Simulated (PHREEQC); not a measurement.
PHREEQC input (ion-association model, phreeqc.dat):

```
SOLUTION 1
  temp 45
  units mmol/kgw
  pH 7 charge
  F 9.922
  N(-3) 0.444
  Si 0.067
END
```

Output:

```
Initial solution 1.

-----------------------------Solution composition------------------------------

	Elements           Molality       Moles

	F                 9.922e-03   9.922e-03
	N(-3)             4.440e-04   4.440e-04
	Si                6.700e-05   6.700e-05

----------------------------Description of solution----------------------------

                                       pH  =   2.763      Charge balance
                                       pe  =   4.000
    Specific Conductance (µS/cm,  45°C)  = 1123
                        Density (g/cm³)  =   0.99031
                               Volume (L)  =   1.01000
                        Activity of water  =   1.000
                 Ionic strength (mol/kgw)  =   2.327e-03
                       Mass of water (kg)  =   1.000e+00
                 Total alkalinity (eq/kg)  =  -9.478e-03
                       Temperature (°C)  =  45.00
                  Electrical balance (eq)  =  -1.589e-15
 Percent error, 100*(Cat-|An|)/(Cat+|An|)  =  -0.00
                               Iterations  =  18
                                  Total H  = 1.110234e+02
                                  Total O  = 5.550622e+01

----------------------------Distribution of species----------------------------

                                               Log       Log       Log    mole V
   Species          Molality    Activity  Molality  Activity     Gamma  cm³/mol

   H+              1.816e-03   1.725e-03    -2.741    -2.763    -0.022      0.00
   OH-             2.472e-11   2.338e-11   -10.607   -10.631    -0.024     -3.75
   H2O             5.551e+01   9.998e-01     1.744    -0.000     0.000     18.19
F             9.922e-03
   HF              7.331e-03   7.335e-03    -2.135    -2.135     0.000     13.21
   F-              2.062e-03   1.950e-03    -2.686    -2.710    -0.024     -1.39
   SiF6-2          6.659e-05   5.357e-05    -4.177    -4.271    -0.095     43.20
   HF2-            6.467e-05   6.120e-05    -4.189    -4.213    -0.024     22.60
H(0)          3.494e-17
   H2              1.747e-17   1.748e-17   -16.758   -16.757     0.000     28.59
N(-3)         4.440e-04
   NH4+            4.440e-04   4.196e-04    -3.353    -3.377    -0.025     18.29
   NH3             5.188e-10   5.191e-10    -9.285    -9.285     0.000     24.85
O(0)          0.000e+00
   O2              0.000e+00   0.000e+00   -52.817   -52.817     0.000     31.67
Si            6.700e-05
   SiF6-2          6.659e-05   5.357e-05    -4.177    -4.271    -0.095     43.20
   H4SiO4          4.069e-07   4.071e-07    -6.390    -6.390     0.000     50.76
   H3SiO4-         6.793e-14   6.428e-14   -13.168   -13.192    -0.024     28.16
   H2SiO4-2        1.001e-23   8.061e-24   -23.000   -23.094    -0.094     (0)

------------------------------Saturation indices-------------------------------

  Phase               SI** log IAP   log K(318 K,   1 atm)

  Chalcedony       -3.06     -6.39   -3.33  SiO2
  H2(g)           -13.62    -16.76   -3.13  H2
  H2O(g)           -1.03     -0.00    1.03  H2O
  NH3(g)          -10.70     -9.28    1.41  NH3
  O2(g)           -49.81    -52.82   -3.01  O2
  Quartz           -2.69     -6.39   -3.70  SiO2
  SiO2(a)          -3.83     -6.39   -2.56  SiO2

**For a gas, SI = log10(fugacity). Fugacity = pressure * phi / 1 atm.
  For ideal gases, phi = 1.
```

This is a speciation only: nothing precipitates in the calculation. Constants without temperature data keep their 25 °C values here. SiF6-2 is the database's only silicon fluoride. Rows of some solids may be left out of the saturation table. The pe isn't typed and stays at its default of 4, so the indices of metals, sulfur and redox gases mean little. The printed conductance leaves out ions that have no diffusion coefficient in the database. Solids whose constants lack an enthalpy keep their 25 °C log K in the table.
